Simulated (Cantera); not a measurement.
Cantera with NASA thermochemical tables; ideal gases at 1 bar, condensed phases pure. Values are per mole of reaction as written; species without (g) are pure solids or liquids, kept so even where they would boil at 1 bar.

**Question.** Between 798 and 898 K, where is each reaction favourable under standard conditions?
- K2CO3 = O(g) + 2 K(g) + CO2(g)
- 2 O3(g) + 6 K + 3 CO(g) = 3 K2CO3

**Answer.** 
- K2CO3 = O(g) + 2 K(g) + CO2(g): ΔG° is 761 kJ at 798 K and 710 kJ at 898 K; it stays positive (K < 1). ΔH° is 1160 kJ and ΔS° 501 J/K at 898 K.
- 2 O3(g) + 6 K + 3 CO(g) = 3 K2CO3: ΔG° is -2600 kJ at 798 K and -2503 kJ at 898 K; it stays negative (K > 1). ΔH° is -3372 kJ and ΔS° -967 J/K at 898 K.
